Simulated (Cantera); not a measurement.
A closed system holds: 1 mol TiCl₄, 3.3 mol H₂O, 38 mol N₂, 210 mol H₂, equilibrated at 1575 K and 0.0100 bar.

Equilibrium computed with Cantera from the NASA thermochemical tables; the gas is ideal and each condensed phase is pure. Candidate condensed phases: H₂O, NH₄Cl, Ti, TiCl₂, TiCl₃, TiCl₄, TiN, TiO, TiO₂, Ti₂O₃, Ti₃O₅, Ti₄O₇; 38 gas species. Rates play no part.

Base state: H₂ 0.827, N₂ 0.150, HCl 0.0158, H₂O 0.00645, H 0.000378 (mole fractions); condensed: Ti₃O₅(s).

**Question.** What changes in the equilibrium state with this change: TiCl₄ replaced by Ti(OiPr)₄?

**Answer.** 
| species | before | after |
|---|---|---|
| H₂ | 0.827 | 0.833 |
| N₂ | 0.150 | 0.139 |
| CO | 0 | 0.0268 |
| HCl | 0.0158 | 0 |
| HCN | 0 | 0.000595 |
| H₂O | 0.00645 | 2.29e-7 |
| Ti₃O₅(s), mol | 0.333 | 0 |
| C(graphite), mol | 0 | 3.52 |
| TiC(s), mol | 0 | 1.00 |
The feed counts by its element totals alone. TiC: taken at fixed stoichiometry. Further candidate phases: C, C₆H₆, C₇H₈, C₈H₁₈, TiC.
